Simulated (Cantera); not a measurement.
A Cantera script and what it prints.

```python
import numpy as np
import cantera as ct

gas_names = """
    C CCL CCLF3 CCL2 CCL2F2 CCL3 CCL3F CCL4 CF CF2 CF3 CF4 CH CHCL CHCLF2 CHCL2F CHCL3 CHF3 CH2 CH2CLF
    CH2CL2 CH2F2 CH3 CH3CL CH3F CH4 C2 C2CL2 C2CL4 C2CL6 C2F2 C2F4 C2H C2HCL C2HF C2H2,acetylene
    C2H2,vinylidene C2H3,vinyl C2H4 C2H5 C2H6 C3 C3H3,propargyl C3H4,allene C3H4,propyne C3H4,cyclo-
    C3H5,allyl C3H6,propylene C3H6,cyclo- C3H7,n-propyl C3H7,i-propyl C3H8 C4 C4H2 C4H4,1,3-cyclo-
    C4H6,butadiene C4H6,2-butyne C4H6,cyclo- C4H8,1-butene C4H8,cis2-buten C4H8,tr2-butene
    C4H8,isobutene C4H8,cyclo- C4H9,n-butyl C4H9,i-butyl C4H9,s-butyl C4H9,t-butyl C4H10,isobutane
    C4H10,n-butane C5 C5H6,1,3cyclo- C5H8,cyclo- C5H10,1-pentene C5H10,cyclo- C5H11,pentyl
    C5H11,t-pentyl C5H12,n-pentane C5H12,i-pentane CH3C(CH3)2CH3 C6H2 C6H5,phenyl C6H6 C6H10,cyclo-
    C6H12,1-hexene C6H12,cyclo- C6H13,n-hexyl C7H7,benzyl C7H8 C7H14,1-heptene C7H15,n-heptyl
    C7H16,n-heptane C8H8,styrene C8H10,ethylbenz C8H16,1-octene C8H17,n-octyl C8H18,isooctane
    C8H18,n-octane C9H19,n-nonyl C10H8,naphthale C10H21,n-decyl C12H9,o-bipheny C12H10,bipheny CL CLF
    CLF3 CL2 F F2 H HCL HF H2 H2F2 H3F3 H4F4 H5F5 H6F6 H7F7
""".split()
cond_names = """
    C(gr) C6H6(L) C7H8(L) C8H18(L),n-octa
""".split()


def load(file, names, dense=False):
    # The tables refer to 1 bar. Condensed volumes are neglected.
    table = {s.name: s for s in ct.Species.list_from_file(file)}
    out = []
    for n in names:
        d = dict(table[n].input_data)
        d["thermo"] = dict(d["thermo"], **{"reference-pressure": 1e5})
        if dense:
            d["equation-of-state"] = {"model": "constant-volume", "density": "1e6 g/cm^3"}
        out.append(ct.Species.from_dict(d))
    return out


gas = ct.Solution(thermo="ideal-gas", species=load("nasa_gas.yaml", gas_names))
cond = {s.name: ct.Solution(thermo="fixed-stoichiometry", species=[s], name=s.name)
        for s in load("nasa_condensed.yaml", cond_names, dense=True)}
atoms = {
    'CH3F': {'C': 1, 'H': 3, 'F': 1},
    'HCl': {'H': 1, 'CL': 1},
    'H2': {'H': 2},
}
top_T = {'C(gr)': 4500}  # K; cautious upper limits of use, not melting points


def equilibrate(T, P, feed):
    n = {}
    for name, mol in feed.items():
        for a, k in atoms[name].items():
            n[a] = n.get(a, 0.0) + k * mol
    gas.TPX = T, P, n
    mass = sum(n.values()) * gas.mean_molecular_weight
    gas.equilibrate("TP")
    valid = [c for c in cond.values() if c.min_temp <= T <= top_T.get(c.name, c.max_temp)]
    mix = ct.Mixture([(gas, mass / gas.mean_molecular_weight)] + [(c, 0.0) for c in valid])
    mix.T, mix.P = T, P
    mix.equilibrate("TP", solver="vcs", rtol=1e-11, max_steps=5000)
    return mix


results = []
feed = {'CH3F': 1, 'HCl': 0.015, 'H2': 1.5}  # mol
P = 6200  # Pa
for T in [2000, 2150, 2300, 2450, 2600, 2750, 2900, 3050]:
    mix = equilibrate(T, P, feed)
    results.append((T, P, feed, dict(zip(mix.species_names, mix.species_moles))))
    x = sorted(zip(gas.X, gas.species_names), reverse=True)
    print(f"T = {T:g} K  P = {P:g} Pa  gas = {mix.phase_moles(0):.4g} mol")
    print("   x: " + "  ".join(f"{s} {v:.3e}" for v, s in x if v > 0.0001))
    print("   condensed (mol): " + ("  ".join(f"{mix.phase(i).name} {mix.phase_moles(i):.4g}"
          for i in range(1, mix.n_phases) if mix.phase_moles(i) > 1e-12) or "none"))
```

Result:

```
T = 2000 K  P = 6200 Pa  gas = 3.525 mol
   x: H2 7.060e-01  HF 2.837e-01  H 5.488e-03  HCL 4.231e-03  C2H2,acetylene 5.423e-04
   condensed (mol): C(gr) 0.9961
T = 2150 K  P = 6200 Pa  gas = 3.54 mol
   x: H2 6.978e-01  HF 2.825e-01  H 1.415e-02  HCL 4.175e-03  C2H2,acetylene 1.352e-03
   condensed (mol): C(gr) 0.9904
T = 2300 K  P = 6200 Pa  gas = 3.573 mol
   x: H2 6.809e-01  HF 2.799e-01  H 3.207e-02  HCL 4.061e-03  C2H2,acetylene 2.942e-03  CL 1.377e-04
   condensed (mol): C(gr) 0.9788
T = 2450 K  P = 6200 Pa  gas = 3.634 mol
   x: H2 6.499e-01  HF 2.751e-01  H 6.504e-02  C2H2,acetylene 5.670e-03  HCL 3.854e-03  CL 2.738e-04
   condensed (mol): C(gr) 0.9581
T = 2600 K  P = 6200 Pa  gas = 3.74 mol
   x: H2 5.992e-01  HF 2.672e-01  H 1.193e-01  C2H2,acetylene 9.718e-03  HCL 3.519e-03  CL 4.911e-04  C2H 1.703e-04  F 1.428e-04
   condensed (mol): C(gr) 0.9244
T = 2750 K  P = 6200 Pa  gas = 3.909 mol
   x: H2 5.252e-01  HF 2.554e-01  H 1.991e-01  C2H2,acetylene 1.478e-02  HCL 3.038e-03  CL 7.977e-04  C2H 6.495e-04  F 3.657e-04  C3 2.721e-04  C4H2 1.729e-04
   condensed (mol): C(gr) 0.8725
T = 2900 K  P = 6200 Pa  gas = 4.162 mol
   x: H2 4.292e-01  H 3.024e-01  HF 2.393e-01  C2H2,acetylene 1.977e-02  HCL 2.429e-03  C2H 2.063e-03  C3 1.668e-03  CL 1.173e-03  F 8.653e-04  C4H2 3.796e-04  C 3.054e-04  C2 1.661e-04
   condensed (mol): C(gr) 0.7867
T = 3050 K  P = 6200 Pa  gas = 4.529 mol
   x: H 4.166e-01  H2 3.191e-01  HF 2.186e-01  C2H2,acetylene 2.289e-02  C3 8.497e-03  C2H 5.512e-03  F 1.932e-03  HCL 1.754e-03  CL 1.555e-03  C 1.305e-03  C2 8.717e-04  C4H2 6.855e-04  CF 2.475e-04  C5 1.805e-04
   condensed (mol): C(gr) 0.5932
```

Cantera equilibrium calculation (NASA polynomials, part measured and part estimated; ideal gas, pure solids and liquids).
